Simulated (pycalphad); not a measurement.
All values are pycalphad results on the COST 507 light-alloy database (1999) (1 atm), not direct measurements. The database dates from 1999; later assessments differ in places, in temperatures and in the compounds included. Phase fractions are per mole of atoms.

Question: Give the equilibrium state of Al-0.8002N (wt.%) at 570 K.

Answer: 
```
T = 570.00 K, P = 101325 Pa, N = 1 mol of atoms
G = -23138 J/mol, H = 2186 J/mol, S = 44.43 J/(mol K)  (SER reference)
chemical potentials (J/mol): Al -18614, N -314289
phase             fraction      x(Al)       x(N)
FCC_A1              0.9694     1.0000      1e-14
ALN                 0.0306     0.5000     0.5000
```

Question: Give the equilibrium state of Al-0.8002N (wt.%) at 970 K.

Answer: LIQUID, fraction 0.970, with 0.01 N wt.%; ALN, fraction 0.030, with 34.2 N wt.%.

Database names, with the compositions (at.%) that they take in these runs: ALN: Al 50 N 50. FCC_A1 is fcc.
